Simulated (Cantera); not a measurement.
An adiabatic, constant-pressure homogeneous reactor starts with 13.4 % C2H4, 18.2 % O2, 68.5 % N2, equivalence ratio 2.2, at 1748 K and 1650 Torr.

Detailed kinetics in Cantera: GRI-Mech 3.0 (53 species, 325 reactions). GRI-Mech 3.0 was tuned for natural gas; its chemistry of ethylene as a main component is partial and can be far from experiment.

### Question
Predict: time of steepest temperature rise; temperature at 0.500 s; equilibrium temperature; x(O2) at 0.500 s; x(NO) at 0.500 s; x(NO2) at 0.500 s.

### Answer
```
Quantity                                                               Value
---------------------------------  -----------------------------------------
time of steepest temperature rise                                    6.48 µs
temperature at 0.500 s                                                2866 K
equilibrium temperature                                               2866 K
x(O2) at 0.500 s                     6.74e-5 (gas-phase equilibrium 6.74e-5)
x(NO) at 0.500 s                   0.000606 (gas-phase equilibrium 0.000606)
x(NO2) at 0.500 s                    1.03e-8 (gas-phase equilibrium 1.03e-8)
```
